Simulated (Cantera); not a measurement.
## Silicon oxide and oxynitride deposition: TEOS + CO₂

Feed: 1 mol TEOS, 1.8 mol CO₂.

Equilibrium computed with Cantera from the NASA thermochemical tables; the gas is ideal and each condensed phase is pure. Candidate condensed phases: C, C₆H₆, C₇H₈, C₈H₁₈, H₂O, Si, SiC, SiO₂; 123 gas species. The feed counts by its element totals alone. Mutual solubility and eutectic melting of coexisting phases are not modelled. The tables hold silica as quartz up to 1696 K and as liquid above; real silica turns to tridymite and cristobalite and melts near 1996 K. Rates play no part.

Problem. Map the stable condensed phases over T = 1200, 1250, 1300, 1350, 1400, 1450, 1500, 1550, 1600, 1650, 1700, 1750 °C and P in Pa = 5, 17, 59, 210, 710, 2400, 8400, 29000, 100000.

Solution. 
```
T in °C \ P in Pa
              5     17     59    210    710   2400   8400  29000 100000
   1750       A      B      B      B      B      B      B      B      B
   1700       B      B      B      B      B      B      B      B      B
   1650       B      B      B      B      B      B      B      B      B
   1600       B      B      B      B      B      B      B      B      B
   1550       B      B      B      B      B      B      B      B      B
   1500       B      B      B      B      B      B      B      B      B
   1450       B      B      B      B      B      B      B      B      B
   1400       B      B      B      B      B      B      B      B      C
   1350       B      B      B      B      B      B      B      B      C
   1300       B      B      B      B      B      B      B      C      C
   1250       B      B      B      B      B      B      D      C      C
   1200       B      B      B      B      B      B      C      C      C
```
A: C; B: C + SiC; C: C + SiO₂; D: C + SiC + SiO₂.
